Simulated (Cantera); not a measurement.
Input (Python, Cantera) and output of one run.

```python
import numpy as np
import cantera as ct

gas_names = """
    C CN C2 CCN CNC C2N2 C3 C4 C4N2 C5 N N2 Si SiC SiC2 SiN Si2 Si2C Si2N Si3
""".split()
cond_names = """
    C(gr) Si(cr) Si(L) SiC(b) Si3N4(a)
""".split()


# ... load() reads the species with a 1 bar reference pressure and builds the phases ...
atoms = {
    'Si3N4': {'Si': 3, 'N': 4},
    'C': {'C': 1},
    'N2': {'N': 2},
}
top_T = {'C(gr)': 4500, 'SiC(b)': 3050, 'Si3N4(a)': 2400}  # K; cautious upper limits of use, not melting points


# ... equilibrate(T, P, feed) seeds the gas with the atoms and calls Mixture.equilibrate('TP', solver="vcs", rtol=1e-11, max_steps=5000) ...
results = []
P = 610  # Pa
for T in [1925, 2000, 2075, 2150, 2225, 2300, 2375, 2450, 2525, 2600]:
    for m in [0.004, 0.0067, 0.011, 0.019, 0.033, 0.055, 0.094, 0.16, 0.27, 0.46, 0.77]:
        feed = {'Si3N4': 1, 'C': m, 'N2': 0.24}  # mol
        mix = equilibrate(T, P, feed)
        results.append((T, P, feed, dict(zip(mix.species_names, mix.species_moles))))

for T, P, feed, n in results:
    print(f"{T:7g} {feed['C']:10.4g}  " + (" + ".join(c for c in cond_names if n.get(c, 0) > 1e-12) or "gas only"))
```

It prints:

```
   1925      0.004  Si(L) + SiC(b)
   1925     0.0067  Si(L) + SiC(b)
   1925      0.011  Si(L) + SiC(b)
   1925      0.019  Si(L) + SiC(b)
   1925      0.033  Si(L) + SiC(b)
   1925      0.055  Si(L) + SiC(b)
   1925      0.094  Si(L) + SiC(b)
   1925       0.16  Si(L) + SiC(b)
   1925       0.27  Si(L) + SiC(b)
   1925       0.46  Si(L) + SiC(b)
   1925       0.77  Si(L) + SiC(b)
   2000      0.004  Si(L) + SiC(b)
   2000     0.0067  Si(L) + SiC(b)
   2000      0.011  Si(L) + SiC(b)
   2000      0.019  Si(L) + SiC(b)
   2000      0.033  Si(L) + SiC(b)
   2000      0.055  Si(L) + SiC(b)
   2000      0.094  Si(L) + SiC(b)
   2000       0.16  Si(L) + SiC(b)
   2000       0.27  Si(L) + SiC(b)
   2000       0.46  Si(L) + SiC(b)
   2000       0.77  Si(L) + SiC(b)
   2075      0.004  Si(L) + SiC(b)
   2075     0.0067  Si(L) + SiC(b)
   2075      0.011  Si(L) + SiC(b)
   2075      0.019  Si(L) + SiC(b)
   2075      0.033  Si(L) + SiC(b)
   2075      0.055  Si(L) + SiC(b)
   2075      0.094  Si(L) + SiC(b)
   2075       0.16  Si(L) + SiC(b)
   2075       0.27  Si(L) + SiC(b)
   2075       0.46  Si(L) + SiC(b)
   2075       0.77  Si(L) + SiC(b)
   2150      0.004  Si(L)
   2150     0.0067  Si(L) + SiC(b)
   2150      0.011  Si(L) + SiC(b)
   2150      0.019  Si(L) + SiC(b)
   2150      0.033  Si(L) + SiC(b)
   2150      0.055  Si(L) + SiC(b)
   2150      0.094  Si(L) + SiC(b)
   2150       0.16  Si(L) + SiC(b)
   2150       0.27  Si(L) + SiC(b)
   2150       0.46  Si(L) + SiC(b)
   2150       0.77  Si(L) + SiC(b)
   2225      0.004  Si(L)
   2225     0.0067  Si(L)
   2225      0.011  Si(L)
   2225      0.019  Si(L) + SiC(b)
   2225      0.033  Si(L) + SiC(b)
   2225      0.055  Si(L) + SiC(b)
   2225      0.094  Si(L) + SiC(b)
   2225       0.16  Si(L) + SiC(b)
   2225       0.27  Si(L) + SiC(b)
   2225       0.46  Si(L) + SiC(b)
   2225       0.77  Si(L) + SiC(b)
   2300      0.004  Si(L)
   2300     0.0067  Si(L)
   2300      0.011  Si(L)
   2300      0.019  Si(L)
   2300      0.033  Si(L)
   2300      0.055  Si(L) + SiC(b)
   2300      0.094  Si(L) + SiC(b)
   2300       0.16  Si(L) + SiC(b)
   2300       0.27  Si(L) + SiC(b)
   2300       0.46  Si(L) + SiC(b)
   2300       0.77  Si(L) + SiC(b)
   2375      0.004  Si(L)
   2375     0.0067  Si(L)
   2375      0.011  Si(L)
   2375      0.019  Si(L)
   2375      0.033  Si(L)
   2375      0.055  Si(L)
   2375      0.094  Si(L)
   2375       0.16  Si(L) + SiC(b)
   2375       0.27  Si(L) + SiC(b)
   2375       0.46  Si(L) + SiC(b)
   2375       0.77  Si(L) + SiC(b)
   2450      0.004  Si(L)
   2450     0.0067  Si(L)
   2450      0.011  Si(L)
   2450      0.019  Si(L)
   2450      0.033  Si(L)
   2450      0.055  gas only
   2450      0.094  gas only
   2450       0.16  gas only
   2450       0.27  gas only
   2450       0.46  SiC(b)
   2450       0.77  SiC(b)
   2525      0.004  gas only
   2525     0.0067  gas only
   2525      0.011  gas only
   2525      0.019  gas only
   2525      0.033  gas only
   2525      0.055  gas only
   2525      0.094  gas only
   2525       0.16  gas only
   2525       0.27  gas only
   2525       0.46  gas only
   2525       0.77  SiC(b)
   2600      0.004  gas only
   2600     0.0067  gas only
   2600      0.011  gas only
   2600      0.019  gas only
   2600      0.033  gas only
   2600      0.055  gas only
   2600      0.094  gas only
   2600       0.16  gas only
   2600       0.27  gas only
   2600       0.46  gas only
   2600       0.77  gas only
```

These are equilibrium values from Cantera (NASA tables, ideal gas, pure condensed phases), not measurements of a reactor. Mutual solubility and eutectic melting of coexisting phases are not modelled.
